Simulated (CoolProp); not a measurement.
The fluid at 293.15 K and 0.653 MPa is throttled through a valve to 0.187 MPa with no heat exchange. The same conditions are run with several fluids, on thermodynamics alone (safety and materials aside).

Values from CoolProp's reference Helmholtz-energy equation of state of each fluid (propylene: Lemmon 2013; oxygen: Schmidt 1985; R1123: Akasaka 2020; R13: Platzer 1990; normal hydrogen: Leachman 2009). The equations of Platzer and Polt are older, rougher fits.

Problem. Rank propylene, oxygen, R1123, R13, normal hydrogen by temperature change (K), highest first.

Solution. normal hydrogen (+0.1), oxygen (-1.3), R13 (-5.8), R1123 (-6.9), propylene (-9.4)

```json
[
 {"fluid": "propylene", "final density (kg/m³)": "3.44"},
 {"fluid": "oxygen", "final density (kg/m³)": "2.47"},
 {"fluid": "R1123", "final density (kg/m³)": "6.60"},
 {"fluid": "R13", "final density (kg/m³)": "8.34"},
 {"fluid": "normal hydrogen", "final density (kg/m³)": "0.154"}
]
```
